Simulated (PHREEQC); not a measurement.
# City or well water (model solution)

Model water analysis in mg/kgw, 25 °C, pH 6.36, pe 12.7:

```tsv
constituent	mg/kgw
Na	10.9
K	75.5
Ca	124
Mg	17.1
Cl	53.9
S(6) as SO4	192
Alkalinity as HCO3	284
Ba	2.75
Br	10.5
Li	1.05
O(0) (dissolved oxygen)	4.02
F	1.93
```

Valence states are taken as typed.

Computed with PHREEQC (ion-association model, wateq4f.dat).

Precipitation was switched off in this run.

Task: Predict the ionic strength, charge-balance error.

Result: ionic strength 0.0142 mol/kgw; charge-balance error -1.1 %.

Task: In which forms is C present?

Result: HCO3- 53 %, CO2 46 %, CaHCO3+ 1.1 % of the C.

Saturation is exceeded, for instance for Barite; the values hold only as long as no solid forms.
